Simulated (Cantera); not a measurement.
Charge: 1 mol Ti(NMe2)4, 15 mol H2, equilibrated at 1050 K and 34000 Pa.

Cantera equilibrium calculation (NASA polynomials, part measured and part estimated; ideal gas, pure solids and liquids). Candidate condensed phases: C, C6H6, C7H8, C8H18, Ti, TiC, TiN; 93 gas species. The feed counts by its element totals alone. TiN: taken at fixed stoichiometry. Equilibrium is a limit: real reactors are often held back by kinetics, nucleation or transport.

Base state: H2 0.930, N2 0.0535, CH4 0.0168, NH3 2.99e-5 (mole fractions); condensed: C(graphite) + TiN(s).

### Question
What changes in the equilibrium state with this change: pressure from 34000 Pa to 62000 Pa?

### Answer
```json
[
 {"species": "H2", "before": "0.930", "after": "0.916"},
 {"species": "N2", "before": "0.0535", "after": "0.0542"},
 {"species": "CH4", "before": "0.0168", "after": "0.0298"},
 {"species": "NH3", "before": "2.99e-5", "after": "5.37e-5"},
 {"species": "C(graphite), mol", "before": "7.53", "after": "7.18"},
 {"species": "TiN(s), mol", "before": "1.00", "after": "1.00"}
]
```
